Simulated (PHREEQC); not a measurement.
Part of a PHREEQC output (ion-association model, phreeqc.dat) (species under 1e-09 mol/kgw left out):

```
Initial solution 1.

-----------------------------Solution composition------------------------------

	Elements           Molality       Moles

	C(4)              4.700e-06   4.700e-06
	K                 1.400e-02   1.400e-02

----------------------------Description of solution----------------------------

                                       pH  =  12.088      Charge balance
                                       pe  =   4.000
    Specific Conductance (µS/cm,  25°C)  = 3501
                        Density (g/cm³)  =   0.99776
                               Volume (L)  =   1.00304
                        Activity of water  =   1.000
                 Ionic strength (mol/kgw)  =   1.400e-02
                       Mass of water (kg)  =   1.000e+00
                 Total alkalinity (eq/kg)  =   1.400e-02
                       Total CO2 (mol/kg)  =   4.700e-06
                       Temperature (°C)  =  25.00
                  Electrical balance (eq)  =  -3.591e-13
 Percent error, 100*(Cat-|An|)/(Cat+|An|)  =  -0.00
                               Iterations  =  10
                                  Total H  = 1.110264e+02
                                  Total O  = 5.552022e+01

----------------------------Distribution of species----------------------------

                                               Log       Log       Log    mole V
   Species          Molality    Activity  Molality  Activity     Gamma  cm³/mol

   OH-             1.399e-02   1.238e-02    -1.854    -1.907    -0.053     -4.01
   H2O             5.551e+01   9.995e-01     1.744    -0.000     0.000     18.07
C(4)          4.700e-06
   CO3-2           4.643e-06   2.932e-06    -5.333    -5.533    -0.200     -4.94
   HCO3-           5.732e-08   5.110e-08    -7.242    -7.292    -0.050     24.80
K             1.400e-02
   K+              1.400e-02   1.239e-02    -1.854    -1.907    -0.053      9.08

------------------------------Saturation indices-------------------------------

  Phase               SI** log IAP   log K(298 K,   1 atm)

  CO2(g)          -11.56    -13.03   -1.47  CO2
  H2(g)           -32.22    -35.33   -3.10  H2
  H2O(g)           -1.50     -0.00    1.50  H2O
  O2(g)           -18.84    -21.73   -2.89  O2

**For a gas, SI = log10(fugacity). Fugacity = pressure * phi / 1 atm.
  For ideal gases, phi = 1.
```

Task: What share of the C does its main species hold, and what mean charge does dissolved C carry?

Result: CO3-2 holds 99 % of the C; over all its species the charge per C is -1.99.

Precipitation was switched off in this run. Rows of some solids may be left out of the saturation table. The pe isn't typed and stays at its default of 4, so the indices of metals, sulfur and redox gases mean little.
